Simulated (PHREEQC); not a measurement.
Predominance of Cd at 25 °C: total Cd 0.0009 mol/kgw, Cl 0.00048, in an inert sodium salt; pH is set by adding NaOH or an inert acid, and the ionic strength runs from 0.11 to 0.63 mol/kgw over the map. No CO2 enters from the air. The second axis is log10 of total C(4) in mol/kgw; Cd is present as Cd, under 0.21 atm of O2. Solids allowed: Cd(OH)2, Otavite, CdOHCl. Others were left out.  Each point names the form that holds most of the Cd.

All values are PHREEQC results (ion-association model, wateq4f.dat), not measurements.

```
log total C(4) | pH from 1 to 13 in steps of 0.75
    -1 | a a a a a c c c c c c c c c c b b
  -1.5 | a a a a a a c c c c c c c c c b b
    -2 | a a a a a a c c c c c c c c b b b
  -2.5 | a a a a a a a c c c c c c c b b b
    -3 | a a a a a a a c c c c c c c b b b
  -3.5 | a a a a a a a a a a a b b b b b b
    -4 | a a a a a a a a a a a b b b b b b
  -4.5 | a a a a a a a a a a a b b b b b b
    -5 | a a a a a a a a a a a b b b b b b
  -5.5 | a a a a a a a a a a a b b b b b b
    -6 | a a a a a a a a a a a b b b b b b
  -6.5 | a a a a a a a a a a a b b b b b b
    -7 | a a a a a a a a a a a b b b b b b
```

Key: a = Cd+2, b = Cd(OH)2 (solid), c = Otavite (solid).

Phases and species missing from the database can't appear, and slow reactions may keep a real system off this map.
